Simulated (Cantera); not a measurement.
Cantera run:

```python
import numpy as np
import cantera as ct

gas_names = """
    O H2O H2O2
""".split()
cond_names = """
    NbO(s) NbO(L) Nb(cr) Nb(L) NbO2(I) NbO2(II) NbO2(III) NbO2(L)
""".split()


# ... load() reads the species with a 1 bar reference pressure and builds the phases ...
species = {s.name: s for s in load("nasa_gas.yaml", gas_names) + load("nasa_condensed.yaml", cond_names)}
# Each term lists the table entries of one substance; the one whose range holds T is used.
reactions = {
    'NbO = Nb + O(g)':
        [(-1, ['NbO(s)', 'NbO(L)']), (1, ['Nb(cr)', 'Nb(L)']), (1, ['O'])],
    'NbO2 + H2O(g) = H2O2(g) + NbO':
        [(-1, ['NbO2(I)', 'NbO2(II)', 'NbO2(III)', 'NbO2(L)']), (-1, ['H2O']), (1, ['H2O2']), (1, ['NbO(s)', 'NbO(L)'])],
}


def pick(names, T):
    return next(species[n] for n in names if species[n].thermo.min_temp <= T <= species[n].thermo.max_temp)


results = []
for label, terms in reactions.items():
    print(label)
    print("     T/K   dH/kJ  dS/(J/K)   dG/kJ   log10 K")
    for T in [1675, 1875, 2075, 2275, 2475, 2675]:
        used = [(nu, pick(names, T)) for nu, names in terms]
        dH = sum(nu * s.thermo.h(T) for nu, s in used) / 1e6
        dS = sum(nu * s.thermo.s(T) for nu, s in used) / 1e3
        dG = dH - T * dS / 1e3
        logK = -dG * 1e6 / (ct.gas_constant * T * np.log(10))
        results.append((label, T, dH, dS, dG, logK, [s.name for _, s in used]))
        print(f"{T:8g} {dH:8.1f} {dS:8.1f} {dG:8.1f} {logK:8.2f}")
```

Output:

```
NbO = Nb + O(g)
     T/K   dH/kJ  dS/(J/K)   dG/kJ   log10 K
    1675    666.1    150.6    413.9   -12.91
    1875    664.9    149.9    383.9   -10.69
    2075    663.6    149.2    353.9    -8.91
    2275    577.0    110.0    326.7    -7.50
    2475    576.0    109.6    304.7    -6.43
    2675    575.6    109.5    282.8    -5.52
NbO2 + H2O(g) = H2O2(g) + NbO
     T/K   dH/kJ  dS/(J/K)   dG/kJ   log10 K
    1675    464.8     18.5    433.8   -13.53
    1875    464.4     18.3    430.1   -11.98
    2075    464.3     18.2    426.4   -10.73
    2275    456.7     14.2    424.5    -9.75
    2475    454.9     13.4    421.8    -8.90
    2675    453.0     12.7    419.2    -8.18
```

Standard-state values (1 bar) from the NASA 1993 polynomials, evaluated with Cantera. NbO: taken at fixed stoichiometry. Condensed species are held in their standard states even where they would react or evaporate.
